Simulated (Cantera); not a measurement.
**Reactions in the system B-N-O**

Cantera with NASA thermochemical tables; ideal gases at 1 bar, condensed phases pure. Values are per mole of reaction as written; species without (g) are pure solids or liquids, kept so even where they would boil at 1 bar.

2 B + 2 N2O(g) ⇌ 2 N2(g) + B2O2(g)

```json
[
 {"T (K)": "848", "ΔH° (kJ)": "-621.8", "ΔS° (J/K)": "172.0", "ΔG° (kJ)": "-767.7", "log10 K": "47.29"},
 {"T (K)": "873", "ΔH° (kJ)": "-622.2", "ΔS° (J/K)": "171.6", "ΔG° (kJ)": "-772.0", "log10 K": "46.19"},
 {"T (K)": "898", "ΔH° (kJ)": "-622.6", "ΔS° (J/K)": "171.1", "ΔG° (kJ)": "-776.3", "log10 K": "45.15"},
 {"T (K)": "923", "ΔH° (kJ)": "-623.0", "ΔS° (J/K)": "170.7", "ΔG° (kJ)": "-780.6", "log10 K": "44.17"},
 {"T (K)": "948", "ΔH° (kJ)": "-623.4", "ΔS° (J/K)": "170.3", "ΔG° (kJ)": "-784.8", "log10 K": "43.24"},
 {"T (K)": "973", "ΔH° (kJ)": "-623.8", "ΔS° (J/K)": "169.8", "ΔG° (kJ)": "-789.1", "log10 K": "42.36"},
 {"T (K)": "998", "ΔH° (kJ)": "-624.2", "ΔS° (J/K)": "169.4", "ΔG° (kJ)": "-793.3", "log10 K": "41.52"},
 {"T (K)": "1023", "ΔH° (kJ)": "-624.7", "ΔS° (J/K)": "169.0", "ΔG° (kJ)": "-797.5", "log10 K": "40.72"}
]
```

4 O(g) + 2 BN ⇌ B2O3(g) + N2O(g)

| T (K) | ΔH° (kJ) | ΔS° (J/K) | ΔG° (kJ) | log10 K |
|---|---|---|---|---|
| 848 | -1261.0 | -192.3 | -1097.9 | 67.63 |
| 873 | -1261.5 | -192.9 | -1093.1 | 65.40 |
| 898 | -1262.0 | -193.5 | -1088.3 | 63.30 |
| 923 | -1262.5 | -194.0 | -1083.4 | 61.31 |
| 948 | -1263.0 | -194.6 | -1078.6 | 59.43 |
| 973 | -1263.6 | -195.1 | -1073.7 | 57.64 |
| 998 | -1264.1 | -195.7 | -1068.8 | 55.94 |
| 1023 | -1264.6 | -196.2 | -1063.9 | 54.32 |

2 BN + 3 N2O(g) ⇌ 8 N(g) + B2O3(g)

| T (K) | ΔH° (kJ) | ΔS° (J/K) | ΔG° (kJ) | log10 K |
|---|---|---|---|---|
| 848 | 3225.1 | 869.1 | 2488.0 | -153.25 |
| 873 | 3225.5 | 869.6 | 2466.3 | -147.56 |
| 898 | 3225.8 | 870.0 | 2444.6 | -142.19 |
| 923 | 3226.1 | 870.3 | 2422.8 | -137.11 |
| 948 | 3226.4 | 870.6 | 2401.0 | -132.29 |
| 973 | 3226.7 | 870.9 | 2379.3 | -127.73 |
| 998 | 3226.9 | 871.1 | 2357.5 | -123.39 |
| 1023 | 3227.0 | 871.3 | 2335.7 | -119.26 |
